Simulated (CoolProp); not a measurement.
A simple Rankine cycle with R1234ze(E): condensing at 326.15 K, boiler at 3.03 MPa, turbine inlet 413.2 K, turbine efficiency 0.6, pump efficiency 0.6, no recuperator. Each further row changes one setting.

The numbers come from the reference Helmholtz-energy equation of state, Thol 2016 in CoolProp.

| case | thermal efficiency (%) | net work (kJ/kg) | heat in (kJ/kg) | turbine exit temperature (K) | volume ratio over the turbine |
|---|---|---|---|---|---|
| as stated | 5.3 | 11.4 | 214 | 381.1 | 3.10 |
| condensing temperature 318.15 K | 6.2 | 14.1 | 226 | 376.2 | 3.83 |
| boiler pressure 2.12 MPa | 3.8 | 8.63 | 226 | 394.6 | 2.05 |
| turbine efficiency 0.5 | 4.2 | 8.99 | 214 | 383.3 | 3.13 |
